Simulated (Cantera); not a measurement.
Feed: 1 mol Ti(OiPr)4, 1.3 mol H2O, 4.5 mol N2, held at 2100 K and 61.0 mbar.

These are equilibrium values from Cantera (NASA tables, ideal gas, pure condensed phases), not measurements of a reactor. Candidate condensed phases: C, C6H6, C7H8, C8H18, H2O, Ti, TiC, TiN, TiO, TiO2, Ti2O3, Ti3O5, Ti4O7; 139 gas species. The feed counts by its element totals alone. TiC: taken at fixed stoichiometry. Rates play no part.

Base state: H2 0.597, CO 0.210, N2 0.175, H 0.00975, HCN 0.00693, C2H2 (acetylene) 0.000863, HNC 0.000468 (mole fractions); condensed: C(graphite) + TiC(s).

Task: What changes in the equilibrium state with this change: temperature from 2100 K to 1425 K?

Result: 
```csv
species,before,after
H2,0.597,0.622
CO,0.210,0.215
N2,0.175,0.163
H,0.00975,2.18e-5
C2H2 (acetylene),0.000863,2.19e-6
HNC,0.000468,2.51e-6
"C(graphite), mol",5.47,6.69
"TiC(s), mol",1.000,0
"TiN(s), mol",0,1.00
```
TiN: taken at fixed stoichiometry.
